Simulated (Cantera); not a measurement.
Input (Python, Cantera):

```python
import numpy as np
import cantera as ct

gas = ct.Solution("gri30.yaml")


def delay(T, t_max=10):
    gas.TPX = T, 1000000, {'C2H4': 1, 'O2': 2.73, 'N2': 10.3}
    reactor = ct.IdealGasReactor(gas, clone=False)
    net = ct.ReactorNet([reactor])
    net.rtol, net.atol = 1e-8, 1e-16
    while net.time < t_max:
        t_old, T_old = net.time, reactor.T
        net.step()
        if reactor.T > T + 400:  # ignition: a rise of 400 K
            return t_old + (T + 400 - T_old) / (reactor.T - T_old) * (net.time - t_old)
    return np.nan


taus = []
for T in [1225, 1325, 1425, 1525, 1625, 1725, 1825, 1925, 2025, 2125]:
    taus.append(delay(T))
    print(f"T0 = {T:6g} K   tau = {taus[-1]:.4e} s")
```

Result:

```
T0 =   1225 K   tau = 5.1040e-04 s
T0 =   1325 K   tau = 5.7203e-05 s
T0 =   1425 K   tau = 1.0790e-05 s
T0 =   1525 K   tau = 4.3416e-06 s
T0 =   1625 K   tau = 2.4778e-06 s
T0 =   1725 K   tau = 1.6464e-06 s
T0 =   1825 K   tau = 1.1881e-06 s
T0 =   1925 K   tau = 9.0156e-07 s
T0 =   2025 K   tau = 7.0669e-07 s
T0 =   2125 K   tau = 5.6629e-07 s
```

Cantera simulation using GRI-Mech 3.0 (53 species, 325 reactions); the numbers are that mechanism's predictions, not measurements. GRI-Mech 3.0 was tuned for natural gas; its chemistry of ethylene as a main component is partial and can be far from experiment. Where the delays flatten at high temperature, the 400 K rule measures the pace of heat release, not the induction time.
